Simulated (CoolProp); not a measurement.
A single-stage vapour-compression cycle with the fluid: evaporating at 319.15 K (dew point), condensing at 368.15 K (bubble point), superheat 8 K, subcooling 0 K, compressor efficiency 0.65, no pressure losses. The same conditions are run with several fluids, on thermodynamics alone (safety and materials aside).

Values from CoolProp's reference Helmholtz-energy equation of state of each fluid (neopentane: Lemmon 2006; ethanol: Schroeder 2014; diethyl ether: Thol 2014; R152A: Outcalt 1996; R365MFC: Lemmon 2016).

Rank neopentane, ethanol, diethyl ether, R152A, R365MFC by cooling COP, highest first.

ethanol (3.72), diethyl ether (3.29), R365MFC (3.18), neopentane (2.93), R152A (2.76)

```tsv
fluid	pressure ratio	discharge temperature (K)	refrigerating effect (kJ/kg)	volumetric capacity (kJ/m³)
neopentane	3.17	368.2	172	1600
ethanol	7.78	449.3	769	319
diethyl ether	3.88	375.0	239	1030
R152A	2.99	397.2	156	4930
R365MFC	4.18	369.7	121	861
```
